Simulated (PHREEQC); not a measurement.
Hard or scaling water (model solution)

A solution holds 0.064 mol CaCl2, 6.7e-05 mol Na2SO4 and 0.2 mol NaCl per kg of water, at 79 °C. Closed to the air; pH follows from the charge balance.

The numbers come from PHREEQC with the Pitzer model, pitzer.dat.

Q: Give the saturation index SI = log(IAP/K) of Gypsum (CaSO4:2H2O), Halite (NaCl), before anything precipitates. Which could form?

A: Gypsum -2.29; Halite -3.14. All of them are undersaturated.

At this temperature some constants are extrapolated from 25 °C, and those without enthalpy data are left unchanged.
